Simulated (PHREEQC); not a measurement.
PHREEQC input (Pitzer model, pitzer.dat):

```
SOLUTION 1
  temp 25
  units mol/kgw
  pH 7 charge
  Br 0.73
  Na 0.73
  Cl 2.9
  Sr 1.3
  Mg 0.15
END
```

Output:

```
Initial solution 1.

-----------------------------Solution composition------------------------------

	Elements           Molality       Moles

	Br                7.300e-01   7.300e-01
	Cl                2.900e+00   2.900e+00
	Mg                1.500e-01   1.500e-01
	Na                7.300e-01   7.300e-01
	Sr                1.300e+00   1.300e+00

----------------------------Description of solution----------------------------

                                       pH  =   5.956      Charge balance
                                       pe  =   4.000
    Specific Conductance (µS/cm,  25°C)  = 134597
                        Density (g/cm³)  =   1.21887
                               Volume (L)  =   1.06285
                        Activity of water  =   0.877
                 Ionic strength (mol/kgw)  =   5.080e+00
                       Mass of water (kg)  =   1.000e+00
                 Total alkalinity (eq/kg)  =   5.264e-15
                       Temperature (°C)  =  25.00
                  Electrical balance (eq)  =   1.782e-11
 Percent error, 100*(Cat-|An|)/(Cat+|An|)  =   0.00
                               Iterations  =  10
                         Gamma iterations  =   4
                      Osmotic coefficient  =   1.24867
                         Density of water  =   0.99704
                                  Total H  = 1.110124e+02
                                  Total O  = 5.550622e+01

----------------------------Distribution of species----------------------------

                                                    MacInnes  MacInnes
                                MacInnes       Log       Log       Log    mole V
   Species          Molality    Activity  Molality  Activity     Gamma  cm³/mol

   H+              4.443e-07   1.107e-06    -6.352    -5.956     0.397      0.00
   OH-             7.216e-08   8.021e-09    -7.142    -8.096    -0.954      3.53
   H2O             5.551e+01   8.775e-01     1.744    -0.057     0.000     18.07
Br            7.300e-01
   Br-             7.300e-01   5.286e-01    -0.137    -0.277    -0.140     26.10
Cl            2.900e+00
   Cl-             2.900e+00   1.723e+00     0.462     0.236    -0.226     19.95
Mg            1.500e-01
   Mg+2            1.500e-01   2.068e-01    -0.824    -0.685     0.139    -18.18
   MgOH+           3.721e-07   2.544e-07    -6.429    -6.595    -0.165     (0)
Na            7.300e-01
   Na+             7.300e-01   9.119e-01    -0.137    -0.040     0.097      1.04
Sr            1.300e+00
   Sr+2            1.300e+00   9.919e-01     0.114    -0.004    -0.117    -11.58

------------------------------Saturation indices-------------------------------

  Phase               SI** log IAP   log K(298 K,   1 atm)

  Bischofite       -5.15     -0.55    4.59  MgCl2:6H2O
  Brucite          -6.00    -16.88  -10.88  Mg(OH)2
  H2O(g)           -1.56     -0.06    1.50  H2O
  Halite           -1.39      0.20    1.58  NaCl
  MgCl2_2H2O      -14.88     -0.33   14.56  MgCl2:2H2O
  MgCl2_4H2O       -7.42     -0.44    6.98  MgCl2:4H2O

**For a gas, SI = log10(fugacity). Fugacity = pressure * phi / 1 atm.
  For ideal gases, phi = 1.
```

No solid was allowed to form. Species that the database lacks are ignored. Rows of some solids may be left out of the saturation table. The pe isn't typed and stays at its default of 4, so the indices of metals, sulfur and redox gases mean little.
